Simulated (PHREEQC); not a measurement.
Solution A (92 mmol/kgw TMAH and 0.0054 mmol/kgw CO2) is mixed with solution B (0.18 mol NaH2PO4, 0.063 mol HCl and 5.9e-05 mol H3AsO4 per kg of water) at 25 °C; shares are by mass of water, 1 kg in all. O2 is buffered at 0.21 atm. No CO2 enters from the air. Only these solids could form: Halite, Nahcolite, Natron.

The series has 11 steps of share of solution B, from 0 to 1.

The numbers come from PHREEQC with the ion-association model, wateq4f.dat.

### Question
Between which two steps does the pH jump most, and from what to what?

### Answer
Between share of solution B = 0.2 and 0.3: from 11.71 to 7.55.

(CH3)4N+ isn't in the database: it is added as a free cation with an ion size of 4 Å. H3PO4, which wateq4f.dat lacks, is added to it with the constant of phreeqc.dat.
